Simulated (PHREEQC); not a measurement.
Predominance of Ca at 40 °C: total Ca 2e-08 mol/kgw, in an inert sodium salt; pH is set by adding NaOH or an inert acid, and the ionic strength runs from 0.0010 to 0.46 mol/kgw over the map. No CO2 enters from the air. The second axis is log10 of total P in mol/kgw; Ca is present as Ca, under 0.21 atm of O2. The run lets Portlandite, Hydroxyapatite precipitate or redissolve, and no other solid.  Each point names the form that holds most of the Ca.

The numbers come from PHREEQC with the ion-association model, wateq4f.dat.

```
log total P | pH from 2 to 12 in steps of 0.62
  -1.2 | A  A  A  A  A  A  A  C  C  C  C  B  B  B  B  B  B
 -1.53 | A  A  A  A  A  A  A  A  C  C  C  B  B  B  B  B  B
 -1.87 | A  A  A  A  A  A  A  A  C  C  C  B  B  B  B  B  B
  -2.2 | A  A  A  A  A  A  A  A  A  C  C  B  B  B  B  B  B
 -2.53 | A  A  A  A  A  A  A  A  A  A  A  B  B  B  B  B  B
 -2.87 | A  A  A  A  A  A  A  A  A  A  A  B  B  B  B  B  B
  -3.2 | A  A  A  A  A  A  A  A  A  A  A  A  B  B  B  B  B
 -3.53 | A  A  A  A  A  A  A  A  A  A  A  A  B  B  B  B  B
 -3.87 | A  A  A  A  A  A  A  A  A  A  A  A  A  B  B  B  B
  -4.2 | A  A  A  A  A  A  A  A  A  A  A  A  A  B  B  B  B
 -4.53 | A  A  A  A  A  A  A  A  A  A  A  A  A  A  B  B  B
 -4.87 | A  A  A  A  A  A  A  A  A  A  A  A  A  A  B  B  B
  -5.2 | A  A  A  A  A  A  A  A  A  A  A  A  A  A  A  B  B
```

Key: A = Ca+2, B = CaPO4-, C = CaHPO4 (aq).

Phases and species missing from the database can't appear, and slow reactions may keep a real system off this map. H3PO4, which wateq4f.dat lacks, is added to it with the constant of phreeqc.dat. At this temperature some constants are extrapolated from 25 °C, and those without enthalpy data are left unchanged.
